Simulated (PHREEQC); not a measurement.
PHREEQC input (ion-association model, phreeqc.dat):

```
SOLUTION 1
  temp 90
  units mol/kgw
  pH 7 charge
  Cl 0.126
  Zn 0.063
  Na 6.3e-05
  S(6) 0.093
END
```

Output (species under 1e-08 mol/kgw left out):

```
Initial solution 1.

-----------------------------Solution composition------------------------------

	Elements           Molality       Moles

	Cl                1.260e-01   1.260e-01
	Na                6.300e-05   6.300e-05
	S(6)              9.300e-02   9.300e-02
	Zn                6.300e-02   6.300e-02

----------------------------Description of solution----------------------------

                                       pH  =   1.101      Charge balance
                                       pe  =   4.000
    Specific Conductance (µS/cm,  90°C)  = 108977
                        Density (g/cm³)  =   0.97777
                               Volume (L)  =   1.04085
                        Activity of water  =   0.994
                 Ionic strength (mol/kgw)  =   2.356e-01
                       Mass of water (kg)  =   1.000e+00
                 Total alkalinity (eq/kg)  =  -1.859e-01
                       Temperature (°C)  =  90.00
                  Electrical balance (eq)  =   1.428e-14
 Percent error, 100*(Cat-|An|)/(Cat+|An|)  =   0.00
                               Iterations  =  12
                                  Total H  = 1.111984e+02
                                  Total O  = 5.587822e+01

----------------------------Distribution of species----------------------------

                                               Log       Log       Log    mole V
   Species          Molality    Activity  Molality  Activity     Gamma  cm³/mol

   H+              1.030e-01   7.917e-02    -0.987    -1.101    -0.114      0.00
   H2O             5.551e+01   9.940e-01     1.744    -0.003     0.000     18.66
Cl            1.260e-01
   Cl-             9.964e-02   6.681e-02    -1.002    -1.175    -0.174     17.60
   ZnCl+           2.307e-02   1.556e-02    -1.637    -1.808    -0.171     17.83
   ZnCl2           1.277e-03   1.349e-03    -2.894    -2.870     0.024     36.17
   ZnCl3-          2.065e-04   1.393e-04    -3.685    -3.856    -0.171     17.60
   ZnCl4-2         2.983e-05   7.118e-06    -4.525    -5.148    -0.622    151.01
Na            6.300e-05
   Na+             6.239e-05   4.413e-05    -4.205    -4.355    -0.150      0.77
   NaSO4-          6.109e-07   4.324e-07    -6.214    -6.364    -0.150     12.72
S(6)          9.300e-02
   HSO4-           8.295e-02   5.874e-02    -1.081    -1.231    -0.150     41.82
   SO4-2           5.969e-03   1.394e-03    -2.224    -2.856    -0.632     17.26
   ZnSO4           3.838e-03   4.052e-03    -2.416    -2.392     0.024     16.32
   Zn(SO4)2-2      1.210e-04   3.043e-05    -3.917    -4.517    -0.599     16.68
   NaSO4-          6.109e-07   4.324e-07    -6.214    -6.364    -0.150     12.72
Zn            6.300e-02
   Zn+2            3.446e-02   8.223e-03    -1.463    -2.085    -0.622    -27.52
   ZnCl+           2.307e-02   1.556e-02    -1.637    -1.808    -0.171     17.83
   ZnSO4           3.838e-03   4.052e-03    -2.416    -2.392     0.024     16.32
   ZnCl2           1.277e-03   1.349e-03    -2.894    -2.870     0.024     36.17
   ZnCl3-          2.065e-04   1.393e-04    -3.685    -3.856    -0.171     17.60
   Zn(SO4)2-2      1.210e-04   3.043e-05    -3.917    -4.517    -0.599     16.68
   ZnCl4-2         2.983e-05   7.118e-06    -4.525    -5.148    -0.622    151.01

------------------------------Saturation indices-------------------------------

  Phase               SI** log IAP   log K(363 K,   1 atm)

  H2(g)           -10.47    -13.58   -3.12  H2
  H2O(g)           -0.17     -0.00    0.16  H2O
  Halite           -7.14     -5.53    1.61  NaCl
  O2(g)           -44.88    -48.00   -3.11  O2
  Zn(OH)2(e)      -11.39      0.11   11.50  Zn(OH)2

**For a gas, SI = log10(fugacity). Fugacity = pressure * phi / 1 atm.
  For ideal gases, phi = 1.
```

This is a speciation only: nothing precipitates in the calculation. Complexes and solids missing from the database can't appear. At this temperature some constants are extrapolated from 25 °C, and those without enthalpy data are left unchanged. Rows of some solids may be left out of the saturation table. The pe isn't typed and stays at its default of 4, so the indices of metals, sulfur and redox gases mean little. The printed conductance leaves out ions that have no diffusion coefficient in the database. Solids whose constants lack an enthalpy keep their 25 °C log K in the table.
